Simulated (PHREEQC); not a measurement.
Part of a PHREEQC output (ion-association model, wateq4f.dat) (species under 1e-09 mol/kgw left out):

```
Initial solution 1.

-----------------------------Solution composition------------------------------

	Elements           Molality       Moles

	Cl                2.900e-04   2.900e-04
	F                 1.100e-01   1.100e-01
	K                 2.900e-04   2.900e-04
	N(-3)             3.900e-02   3.900e-02

----------------------------Description of solution----------------------------

                                       pH  =   2.920      Charge balance
                                       pe  =   4.000
                        Activity of water  =   0.998
                 Ionic strength (mol/kgw)  =   4.069e-02
                       Mass of water (kg)  =   1.000e+00
                 Total alkalinity (eq/kg)  =  -7.100e-02
                       Temperature (°C)  =  25.00
                  Electrical balance (eq)  =  -1.660e-15
 Percent error, 100*(Cat-|An|)/(Cat+|An|)  =  -0.00
                               Iterations  =   8
                                  Total H  = 1.112394e+02
                                  Total O  = 5.550622e+01

----------------------------Distribution of species----------------------------

                                               Log       Log       Log    mole V
   Species          Molality    Activity  Molality  Activity     Gamma  cm³/mol

   H+              1.396e-03   1.203e-03    -2.855    -2.920    -0.064      0.00
   H2O             5.551e+01   9.977e-01     1.744    -0.001     0.000     18.07
Cl            2.900e-04
   Cl-             2.900e-04   2.396e-04    -3.538    -3.621    -0.083     (0)
F             1.100e-01
   HF              4.994e-02   5.041e-02    -1.302    -1.298     0.004     (0)
   F-              3.385e-02   2.793e-02    -1.470    -1.554    -0.084     (0)
   H2F2            6.560e-03   6.622e-03    -2.183    -2.179     0.004     (0)
   HF2-            6.547e-03   5.402e-03    -2.184    -2.267    -0.084     (0)
K             2.900e-04
   K+              2.900e-04   2.396e-04    -3.538    -3.621    -0.083     (0)
N(-3)         3.900e-02
   NH4+            3.900e-02   3.248e-02    -1.409    -1.488    -0.079     (0)
   NH3             1.538e-08   1.538e-08    -7.813    -7.813     0.000     (0)

------------------------------Saturation indices-------------------------------

  Phase               SI** log IAP   log K(298 K,   1 atm)

  H2(g)           -13.84    -16.99   -3.15  H2
  H2O(g)           -1.51     -0.00    1.51  H2O
  NH3(g)           -9.58     -7.81    1.77  NH3
  O2(g)           -55.51    -58.40   -2.89  O2

**For a gas, SI = log10(fugacity). Fugacity = pressure * phi / 1 atm.
  For ideal gases, phi = 1.
```

### Question
What share of the F does its main species hold, and what mean charge does dissolved F carry?

### Answer
HF holds 45 % of the F; over all its species the charge per F is -0.37.

Precipitation was switched off in this run. Complexes and solids missing from the database can't appear. wateq4f.dat counts part of the HF as a dimer, H2F2, which phreeqc.dat doesn't know; its constant is uncertain. Rows of some solids may be left out of the saturation table. The pe isn't typed and stays at its default of 4, so the indices of metals, sulfur and redox gases mean little.
